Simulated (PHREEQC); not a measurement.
Solution (25 °C): 0.093 mol/kgw Na2HAsO4, 9.8e-05 mol/kgw H2SO4 and 0.0056 mol/kgw CuSO4. Closed to the air; pH follows from the charge balance.

All values are PHREEQC results (ion-association model, wateq4f.dat), not measurements.

Question: Give the saturation index SI = log(IAP/K) of Brochantite (Cu4(OH)6SO4), Cu(OH)2 (Cu(OH)2), Antlerite (Cu3(OH)4SO4), Mirabilite (Na2SO4:10H2O), Cu3(AsO4)2:6w (Cu3(AsO4)2:6H2O), Tenorite (CuO), Chalcanthite (CuSO4:5H2O), before anything precipitates. Which could form?

Answer: Brochantite +11.01; Cu(OH)2 +2.55; Antlerite +6.87; Mirabilite -3.58; Cu3(AsO4)2:6w +11.19; Tenorite +3.57; Chalcanthite -4.59. Supersaturated: Brochantite, Cu(OH)2, Antlerite, Cu3(AsO4)2:6w, Tenorite. (pH 7.75.)

The database has no arsenate complexes of Cu. The database's constant for dissolved Cu(OH)2 is higher than later reviews accept.

A positive SI says that a solid can form, not how fast.
